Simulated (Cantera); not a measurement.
Standard-state values (1 bar) from the NASA 1993 polynomials, evaluated with Cantera. Values are per mole of reaction as written; species without (g) are pure solids or liquids, kept so even where they would boil at 1 bar.

Ti + NO₂(g) → TiO₂ + N(g)

| T (K) | ΔH° (kJ) | ΔS° (J/K) | ΔG° (kJ) | log10 K | condensed phases |
|---|---|---|---|---|---|
| 300 | -506.3 | -67.2 | -486.1 | 84.63 | Ti(α), TiO₂(rutile) |
| 1050 | -495.7 | -48.7 | -444.5 | 22.11 | Ti(α), TiO₂(rutile) |
| 1100 | … | … | … | … | Ti(α), TiO₂(rutile) |
| 1150 | … | … | … | … | Ti(α), TiO₂(rutile) |
| 1200 | … | … | … | … | Ti(β), TiO₂(rutile) |
| 1250 | … | … | … | … | Ti(β), TiO₂(rutile) |
| 1300 | -497.2 | -50.2 | -432.0 | 17.36 | Ti(β), TiO₂(rutile) |

Some entries are withheld; supply them.


- 1100, ΔH° (kJ): -495.4
- 1100, ΔS° (J/K): -48.5
- 1100, ΔG° (kJ): -442.1
- 1100, log10 K: 20.99
- 1150, ΔH° (kJ): -495.4
- 1150, ΔS° (J/K): -48.4
- 1150, ΔG° (kJ): -439.6
- 1150, log10 K: 19.97
- 1200, ΔH° (kJ): -498.6
- 1200, ΔS° (J/K): -51.2
- 1200, ΔG° (kJ): -437.1
- 1200, log10 K: 19.03
- 1250, ΔH° (kJ): -497.9
- 1250, ΔS° (J/K): -50.7
- 1250, ΔG° (kJ): -434.5
- 1250, log10 K: 18.16
